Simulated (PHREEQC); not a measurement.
0.47 mol of Pyrite (FeS2) reacts with 1 kg of water holding 0.0043 mol MgCl2 and 0.011 mol KCl at 25 °C by the database's rate law, with log area -0.5 (m² per mol), exponents 0.67, 0.5 (O2) and -0.11 (H+). Oxygen is held at 0.21 atm. The system is closed to CO2. Solids allowed: Fe(OH)3(a), Sylvite, Jarosite-K. Others were left out.

Model: ion-association model, phreeqc.dat, run in PHREEQC.

| time (s) | pH | dissolved Fe (mol/kgw) | dissolved S (mol/kgw) | Fe(OH)3(a) (mol) |
|---|---|---|---|---|
| 12500 | 5.58 | 5.34e-7 | 1.75e-6 | 3.41e-7 |
| 25000 | 5.31 | 9.85e-7 | 3.27e-6 | (withheld) |
| 37500 | 5.15 | 1.42e-6 | 4.72e-6 | 9.38e-7 |
| 50000 | 5.04 | 1.85e-6 | 6.12e-6 | 1.21e-6 |
| 62500 | 4.95 | 2.27e-6 | 7.48e-6 | (withheld) |
| 75000 | 4.88 | 2.69e-6 | (withheld) | 1.72e-6 |
| 87500 | 4.82 | 3.10e-6 | 1.01e-5 | 1.97e-6 |
| 100000 | 4.77 | 3.52e-6 | 1.14e-5 | 2.20e-6 |
| 112500 | 4.73 | 3.93e-6 | 1.27e-5 | 2.43e-6 |
| 125000 | 4.69 | 4.34e-6 | 1.40e-5 | 2.65e-6 |
| 137500 | 4.65 | 4.76e-6 | 1.52e-5 | 2.87e-6 |
| 150000 | 4.62 | 5.17e-6 | (withheld) | 3.08e-6 |
| 162500 | 4.59 | 5.59e-6 | 1.77e-5 | 3.28e-6 |
| 175000 | 4.56 | 6.00e-6 | 1.90e-5 | 3.48e-6 |
| 187500 | 4.53 | 6.42e-6 | 2.02e-5 | 3.67e-6 |
| 200000 | 4.51 | 6.83e-6 | 2.14e-5 | 3.86e-6 |

Task: Complete the blanks.

Result: 
- 25000, Fe(OH)3(a) (mol): 6.51e-7
- 62500, Fe(OH)3(a) (mol): 1.47e-6
- 75000, dissolved S (mol/kgw): 8.82e-6
- 150000, dissolved S (mol/kgw): 1.65e-5
